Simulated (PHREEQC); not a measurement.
## Brackish or sea water: speciation

Synthetic water in mmol/kgw, 5 °C, pH 8.37, pe 1.1:

```tsv
constituent	mmol/kgw
Na	415
K	8.76
Ca	30.5
Mg	13.7
Cl	535
S(6)	2.23
Alkalinity (meq/kgw)	0.0899
Li	0.282
Fe(2)	0.0771
Ba	0.02
```

Valence states are taken as typed.

All values are PHREEQC results (ion-association model, phreeqc.dat), not measurements.

This is a speciation only: nothing precipitates in the calculation.

**Question.** Predict the activity of water.

**Answer.** activity of water 0.983.

**Question.** In which forms is Fe present?

**Answer.** Fe+2 85 %, FeCl+ 14 %, FeSO4 0.6 % of the Fe.

Saturation is exceeded, for instance for Barite; the values hold only as long as no solid forms. Away from 25 °C the constants follow the database's enthalpies or fits; those with neither stay at their 25 °C values.
